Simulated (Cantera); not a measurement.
Charge: 1 mol CH3F, 0.22 mol CH4, 6.9 mol H2, 0.028 mol HCl, at 75.0 Torr.

Equilibrium computed with Cantera from the NASA thermochemical tables; the gas is ideal and each condensed phase is pure. Candidate condensed phases: C, C6H6, C7H8, C8H18; 118 gas species. Equilibrium is a limit: real reactors are often held back by kinetics, nucleation or transport. All values below are at 1302 °C.

Base state: H2 0.890, HF 0.107, HCl 0.00299, CH4 0.000144, H 0.000124, C2H2 (acetylene) 1.88e-5 (mole fractions); condensed: C(graphite).

Question: What changes in the equilibrium state with this change: CH3F replaced by CHF3?

Answer: 
| species | before | after |
|---|---|---|
| H2 | 0.890 | 0.677 |
| HF | 0.107 | 0.320 |
| HCl | 0.00299 | 0.00299 |
| CH4 | 0.000144 | 8.32e-5 |
| C2H2 (acetylene) | 1.88e-5 | 1.43e-5 |
| H | 0.000124 | 0.000108 |
| C(graphite), mol | 1.22 | 1.22 |
